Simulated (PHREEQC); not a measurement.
Consider water at 25 °C with 0.00024 mol PbCl2, 0.021 mol NaCl and 0.0013 mol Cu(NO3)2 per kg of water. Closed to the air; pH follows from the charge balance.

The numbers come from PHREEQC with the ion-association model, wateq4f.dat.

Task: Give the saturation index SI = log(IAP/K) of Atacamite (Cu2(OH)3Cl), Cotunnite (PbCl2), before anything precipitates. Which could form?

Result: Atacamite +0.46; Cotunnite -2.77. Supersaturated: Atacamite. (pH 5.28.)

A positive SI says that a solid can form, not how fast.
